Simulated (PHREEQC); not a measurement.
Dissolve 2.4 mol/kgw KCl, 0.0077 mol/kgw H3BO3 and 0.71 mol/kgw KBr at 25 °C. Closed to the air; pH follows from the charge balance.

Computed with PHREEQC (Pitzer model, pitzer.dat).

| quantity | before | after |
|---|---|---|
| pH | 5.51 | 5.98 |
| B(OH)4- (mol/kgw) | 2.32e-6 | 1.33e-6 |
| B3O3(OH)4- (mol/kgw) | 5.29e-9 | 1.59e-10 |
| SI of Boric_acid,s (B(OH)3) | -2.27 | -2.82 |
| SI of KB5O8:4H2O (KB5O8:4H2O) | -10.28 | -13.32 |

Task: Name the change that produced these shifts.
A. diluted 5-fold with water
B. KCl from 2.4 to 2.64 mol/kgw
C. temperature from 25 to 30 °C
D. H3BO3 from 0.0077 to 0.0385 mol/kgw
E. KCl left out

Result: A, diluted 5-fold with water

Precipitation was switched off in this run. In brines, pH and single-ion activities rest on the MacInnes convention.
